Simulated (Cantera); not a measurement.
Input: 1 mol Ti(NMe2)4, 0.23 mol CH4, 56 mol H2, at 750 Torr.

Equilibrium computed with Cantera from the NASA thermochemical tables; the gas is ideal and each condensed phase is pure. Candidate condensed phases: C, C6H6, C7H8, C8H18, Ti, TiC, TiN; 93 gas species. The feed counts by its element totals alone. TiN, TiC: taken at fixed stoichiometry. Condensed phases not in the tables: solid solutions among these carbides, nitrides and lower oxides. Equilibrium is a limit: real reactors are often held back by kinetics, nucleation or transport.

x: gas mole fraction; n: condensed amount in mol.

| T (K) | x H2 | x N2 | x CH4 | x HCN | x H | x C2H2 (acetylene) | n C(graphite) | n TiN(s) | n TiC(s) |
|---|---|---|---|---|---|---|---|---|---|
| 1175 | 0.960 | 0.0218 | 0.0177 | [?] | 1.20e-7 | 6.12e-8 | 7.01 | 1.00 | 0 |
| 1325 | 0.972 | 0.0216 | 0.00634 | [?] | 1.61e-6 | 8.27e-7 | 7.79 | 1.00 | 0 |
| 1475 | 0.976 | 0.0214 | 0.00277 | [?] | 1.28e-5 | 6.51e-6 | 8.03 | 1.00 | 0 |
| 1625 | 0.970 | 0.0282 | 0.00138 | [?] | 6.95e-5 | 3.45e-5 | 7.10 | 0 | 1.00 |
| 1775 | 0.970 | 0.0279 | 0.000788 | [?] | 0.000285 | 0.000138 | 7.09 | 0 | 1.00 |
| 1925 | 0.969 | 0.0275 | 0.000490 | [?] | 0.000941 | 0.000444 | 7.00 | 0 | 1.00 |
| 2075 | 0.966 | 0.0267 | 0.000327 | [?] | 0.00262 | 0.00120 | 6.80 | 0 | 1.00 |

Q: Fill in the missing entries.

A: 
- 1175, x HCN: 8.13e-6
- 1325, x HCN: 3.78e-5
- 1475, x HCN: 0.000128
- 1625, x HCN: 0.000394
- 1775, x HCN: 0.000893
- 1925, x HCN: 0.00177
- 2075, x HCN: 0.00315
